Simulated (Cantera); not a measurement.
Input (Python, Cantera):

```python
import numpy as np
import cantera as ct

gas = ct.Solution("gri30.yaml")
gas.TPX = 1350, 280000, {'CH4': 1, 'CO2': 3.4, 'H2': 0.11, 'N2': 0.29}
reactor = ct.IdealGasConstPressureReactor(gas, energy="off", clone=False)
net = ct.ReactorNet([reactor])
net.rtol, net.atol = 1e-08, 1e-18
show = ['CH4', 'CO2', 'H2', 'HCO', 'C2H', 'H2O2']
times = np.geomspace(2e-05, 5, 14)

steps = ct.SolutionArray(gas, extra=["t"])
rows = []
print(f"{'t/s':>10s}{'T/K':>9s}{'P/Pa':>11s}" + "".join(f"{s:>11s}" for s in show))
for t in times:
    while net.time < t:
        t_next = net.step()
        steps.append(gas.state, t=t_next)
    rows.append([np.interp(t, steps.t, y) for y in (steps.T, steps.P, *steps(*show).X.T)])
    print(f"{t:10.3e}{rows[-1][0]:9.1f}{rows[-1][1]:11.4g}" + "".join(f"{x:11.3e}" for x in rows[-1][2:]))
rate = np.gradient(steps.T, steps.t)
print("integrator steps:", len(steps.t))
if steps.T.max() > steps.T[0] + 200:
    print(f"time of steepest temperature rise: {steps.t[rate.argmax()]:.4e} s")
gas.TPX = 1350, 280000, {'CH4': 1, 'CO2': 3.4, 'H2': 0.11, 'N2': 0.29}
gas.equilibrate("TP")
print(f"equilibrium (TP): T = {gas.T:.1f} K  " + "  ".join(f"{s} {gas[s].X[0]:.3e}" for s in show))
```

It prints:

```
       t/s      T/K       P/Pa        CH4        CO2         H2        HCO        C2H       H2O2
 2.000e-05   1350.0    2.8e+05  2.083e-01  7.083e-01  2.292e-02  3.949e-19  1.190e-27  3.320e-20
 5.203e-05   1350.0    2.8e+05  2.083e-01  7.083e-01  2.292e-02  3.504e-18  1.415e-25  1.619e-19
 1.354e-04   1350.0    2.8e+05  2.083e-01  7.083e-01  2.292e-02  8.214e-17  1.783e-23  7.461e-19
 3.521e-04   1350.0    2.8e+05  2.083e-01  7.083e-01  2.292e-02  2.367e-15  2.277e-21  2.782e-18
 9.161e-04   1350.0    2.8e+05  2.083e-01  7.083e-01  2.292e-02  3.160e-14  1.399e-19  5.766e-18
 2.383e-03   1350.0    2.8e+05  2.083e-01  7.083e-01  2.292e-02  1.445e-13  2.704e-18  6.676e-18
 6.200e-03   1350.0    2.8e+05  2.082e-01  7.083e-01  2.292e-02  4.756e-13  3.790e-17  7.817e-18
 1.613e-02   1350.0    2.8e+05  2.081e-01  7.082e-01  2.292e-02  1.430e-12  6.344e-16  1.045e-17
 4.196e-02   1350.0    2.8e+05  2.077e-01  7.078e-01  2.292e-02  3.362e-12  1.296e-14  1.538e-17
 1.092e-01   1350.0    2.8e+05  2.066e-01  7.066e-01  2.304e-02  5.204e-12  2.093e-13  2.143e-17
 2.840e-01   1350.0    2.8e+05  2.037e-01  7.029e-01  2.377e-02  7.032e-12  1.791e-12  3.020e-17
 7.388e-01   1350.0    2.8e+05  1.961e-01  6.923e-01  2.610e-02  1.218e-11  8.525e-12  5.950e-17
 1.922e+00   1350.0    2.8e+05  1.781e-01  6.638e-01  2.954e-02  2.950e-11  2.608e-11  1.858e-16
 5.000e+00   1350.0    2.8e+05  1.400e-01  5.965e-01  3.043e-02  8.042e-11  6.549e-11  8.457e-16
integrator steps: 722
equilibrium (TP): T = 1350.0 K  CH4 3.230e-06  CO2 2.050e-01  H2 1.624e-01  HCO 2.237e-09  C2H 2.824e-20  H2O2 2.197e-15
```

Computed with Cantera and GRI-Mech 3.0 (53 species, 325 reactions).
